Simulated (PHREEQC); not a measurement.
PHREEQC input (ion-association model, wateq4f.dat):

```
SOLUTION 1
  temp 47
  units mol/kgw
  pH 7 charge
  Cl 0.0016
  Rb 0.0016
END
```

Output (species under 1e-08 mol/kgw left out):

```
Initial solution 1.

-----------------------------Solution composition------------------------------

	Elements           Molality       Moles

	Cl                1.600e-03   1.600e-03
	Rb                1.600e-03   1.600e-03

----------------------------Description of solution----------------------------

                                       pH  =   6.676      Charge balance
                                       pe  =   4.000
                        Activity of water  =   1.000
                 Ionic strength (mol/kgw)  =   1.600e-03
                       Mass of water (kg)  =   1.000e+00
                 Total alkalinity (eq/kg)  =  -9.403e-16
                       Temperature (°C)  =  47.00
                  Electrical balance (eq)  =   2.259e-15
 Percent error, 100*(Cat-|An|)/(Cat+|An|)  =   0.00
                               Iterations  =   3
                                  Total H  = 1.110124e+02
                                  Total O  = 5.550622e+01

----------------------------Distribution of species----------------------------

                                               Log       Log       Log    mole V
   Species          Molality    Activity  Molality  Activity     Gamma  cm³/mol

   H+              2.204e-07   2.110e-07    -6.657    -6.676    -0.019      0.00
   OH-             2.204e-07   2.104e-07    -6.657    -6.677    -0.020     (0)
   H2O             5.551e+01   9.999e-01     1.744    -0.000     0.000     18.21
Cl            1.600e-03
   Cl-             1.600e-03   1.527e-03    -2.796    -2.816    -0.020     (0)
Rb            1.600e-03
   Rb+             1.600e-03   1.527e-03    -2.796    -2.816    -0.020     (0)

------------------------------Saturation indices-------------------------------

  Phase               SI** log IAP   log K(320 K,   1 atm)

  H2(g)           -21.35    -24.59   -3.24  H2
  H2O(g)           -0.98     -0.00    0.98  H2O
  O2(g)           -33.57    -36.59   -3.02  O2

**For a gas, SI = log10(fugacity). Fugacity = pressure * phi / 1 atm.
  For ideal gases, phi = 1.
```

This is a speciation only: nothing precipitates in the calculation. Species that the database lacks are ignored. Constants without temperature data keep their 25 °C values here. Rows of some solids may be left out of the saturation table. The pe isn't typed and stays at its default of 4, so the indices of metals, sulfur and redox gases mean little. Solids whose constants lack an enthalpy keep their 25 °C log K in the table.
